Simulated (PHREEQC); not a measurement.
PHREEQC input (ion-association model, phreeqc.dat):

```
SOLUTION 1
  temp 25
  units mol/kgw
  pH 7 charge
  N(5) 0.82
  C(4) 5.7e-05
END
```

Output (species under 1e-12 mol/kgw left out):

```
Initial solution 1.

-----------------------------Solution composition------------------------------

	Elements           Molality       Moles

	C(4)              5.700e-05   5.700e-05
	N(5)              8.200e-01   8.200e-01

----------------------------Description of solution----------------------------

                                       pH  =   0.212      Charge balance
                                       pe  =   4.000
    Specific Conductance (µS/cm,  25°C)  = 226646
                        Density (g/cm³)  =   1.02314
                               Volume (L)  =   1.02788
                        Activity of water  =   0.972
                 Ionic strength (mol/kgw)  =   8.200e-01
                       Mass of water (kg)  =   1.000e+00
                 Total alkalinity (eq/kg)  =  -8.200e-01
                       Total CO2 (mol/kg)  =   5.700e-05
                       Temperature (°C)  =  25.00
                  Electrical balance (eq)  =  -1.116e-16
 Percent error, 100*(Cat-|An|)/(Cat+|An|)  =  -0.00
                               Iterations  =  11
                                  Total H  = 1.118324e+02
                                  Total O  = 5.796633e+01

----------------------------Distribution of species----------------------------

                                               Log       Log       Log    mole V
   Species          Molality    Activity  Molality  Activity     Gamma  cm³/mol

   H+              8.200e-01   6.141e-01    -0.086    -0.212    -0.126      0.00
   H2O             5.551e+01   9.721e-01     1.744    -0.012     0.000     18.07
C(4)          5.700e-05
   CO2             5.700e-05   6.885e-05    -4.244    -4.162     0.082     34.43
   HCO3-           7.290e-11   4.847e-11   -10.137   -10.314    -0.177     27.39
   (CO2)2          7.203e-11   8.700e-11   -10.142   -10.060     0.082     68.87
H(0)          4.420e-12
   H2              2.210e-12   2.669e-12   -11.656   -11.574     0.082     28.61
N(5)          8.200e-01
   NO3-            8.200e-01   4.675e-01    -0.086    -0.330    -0.244     30.39

------------------------------Saturation indices-------------------------------

  Phase               SI** log IAP   log K(298 K,   1 atm)

  CO2(g)           -2.69     -4.16   -1.47  CO2
  H2(g)            -8.47    -11.57   -3.10  H2
  H2O(g)           -1.52     -0.01    1.50  H2O
  O2(g)           -66.37    -69.26   -2.89  O2

**For a gas, SI = log10(fugacity). Fugacity = pressure * phi / 1 atm.
  For ideal gases, phi = 1.
```

No solid was allowed to form. Caution: at this ionic strength the ion-association model is outside its range; a Pitzer model would be the better tool where its parameters exist. Rows of some solids may be left out of the saturation table. The pe isn't typed and stays at its default of 4, so the indices of metals, sulfur and redox gases mean little.
